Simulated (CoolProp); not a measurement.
R1123 at 293.15 K and 1.14 MPa is compressed adiabatically to 8.07 MPa with isentropic efficiency 0.9. Each further row changes one setting.

Values from CoolProp's reference Helmholtz-energy equation of state, Akasaka 2020.

```json
[
 {"case": "as stated", "work (kJ/kg)": "55.9", "final temperature (K)": "402.1", "final density (kg/m³)": "298"},
 {"case": "efficiency 1", "work (kJ/kg)": "50.3", "final temperature (K)": "398.6", "final density (kg/m³)": "308"},
 {"case": "efficiency 0.65", "work (kJ/kg)": "77.4", "final temperature (K)": "416.5", "final density (kg/m³)": "266"}
]
```
